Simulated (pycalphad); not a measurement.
An equivalent pycalphad script:

```python
from pycalphad import Database, equilibrium, calculate, variables as v
import numpy as np
db = Database('COST507.tdb')
comps = ['SI', 'TI', 'VA']
phases = ['BCC_A2', 'DIAMOND_A4', 'HCP_A3', 'LIQUID', 'SI2TI', 'SI3TI5', 'SI4TI5', 'SITI', 'SITI3']
eq = equilibrium(db, comps, phases, {v.X('TI'): 0.1883, v.T: np.arange(2600, 499, -40), v.P: 101325, v.N: 1}, output=['HM', 'SM'])
```

All values are pycalphad results on the COST 507 light-alloy database (1999) (1 atm), not direct measurements. These are 1990s assessments: newer ones move some temperatures and phases. Phase fractions are per mole of atoms. Diffusion is slow at the low end, where real alloys seldom reach equilibrium.

Results at three of the temperatures:

```
T = 1800.00 K, P = 101325 Pa, N = 1 mol of atoms
G = -117956 J/mol, H = 52722 J/mol, S = 94.82 J/(mol K)  (SER reference)
chemical potentials (J/mol): Si -81602, Ti -274669
phase             fraction      x(Si)      x(Ti)
LIQUID              1.0000     0.8117     0.1883
```

```
T = 880.00 K, P = 101325 Pa, N = 1 mol of atoms
G = -59417 J/mol, H = -18586 J/mol, S = 46.40 J/(mol K)  (SER reference)
chemical potentials (J/mol): Si -24899, Ti -208212
phase             fraction      x(Si)      x(Ti)
SI2TI               0.5649     0.6667     0.3333
DIAMOND_A4          0.4351     1.0000      1e-14
```

```
T = 520.00 K, P = 101325 Pa, N = 1 mol of atoms
G = -44968 J/mol, H = -27854 J/mol, S = 32.91 J/(mol K)  (SER reference)
chemical potentials (J/mol): Si -11226, Ti -190417
phase             fraction      x(Si)      x(Ti)
SI2TI               0.5649     0.6667     0.3333
DIAMOND_A4          0.4351     1.0000      1e-14
```

Changes of the phase set, refined by bisection:

| T (K) | phases above | phases below |
|---|---|---|
| 1608.9 | liquid | liquid + SI2TI |
| 1604.3 | liquid + SI2TI | diamond (Si) + SI2TI |

Database names, with the compositions (at.%) that they take in these runs: SI2TI: Si 67 Ti 33. DIAMOND_A4 is diamond (Si).
